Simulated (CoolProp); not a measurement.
A single-stage vapour-compression cycle with the fluid: evaporating at 204.15 K (dew point), condensing at 236.15 K (bubble point), superheat 0 K, subcooling 8 K, compressor efficiency 0.6, no pressure losses. The same conditions are run with several fluids, on thermodynamics alone (safety and materials aside).

Computed with CoolProp (reference Helmholtz-energy equation of state of each fluid (R1123: Akasaka 2020; CH2F2 (R32): Tillner-Roth 1997; ammonia: Gao 2020; R125: Lemmon 2005; carbonyl sulfide: Lemmon 2006; R1234yf: Lemmon 2022)).

```
fluid             cooling COP  pressure ratio  discharge temperature (K)  refrigerating effect (kJ/kg)  volumetric capacity (kJ/m³)
----------------  -----------  --------------  -------------------------  ----------------------------  ---------------------------
R1123                    3.53            4.58                      283.8                           200                          663
CH2F2 (R32)              3.41            5.29                      338.0                           362                          435
ammonia                  3.28            7.16                      401.1                          1360                          161
R125                     3.56            5.30                      267.5                           149                          343
carbonyl sulfide         3.46            4.65                      333.3                           293                          406
R1234yf                  3.59            6.04                      268.4                           173                          139
```
